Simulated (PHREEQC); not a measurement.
Predominance of Cd at 25 °C: total Cd 8e-05 mol/kgw, in an inert sodium salt; pH is set by adding NaOH or an inert acid, and the ionic strength runs from 0.010 to 0.41 mol/kgw over the map. No CO2 enters from the air. The second axis is log10 of total C(4) in mol/kgw; Cd is present as Cd, under 0.21 atm of O2. Only these solids could form: Cd(OH)2, Otavite.  Each point names the form that holds most of the Cd.

Equilibrium calculation in PHREEQC: ion-association model, wateq4f.dat.

Problem. At log total C(4) = -7, how does the predominant form change with pH (grid from 2 to 12, step 0.83)?

Solution. Cd+2 at pH 2 to 8.67; Cd(OH)2 (solid) at pH 9.5 to 12.

Problem. At log total C(4) = -6.5, how does the predominant form change with pH (grid from 2 to 12, step 0.83)?

Solution. Cd+2 at pH 2 to 8.67; Cd(OH)2 (solid) at pH 9.5 to 12.

Phases and species missing from the database can't appear, and slow reactions may keep a real system off this map.
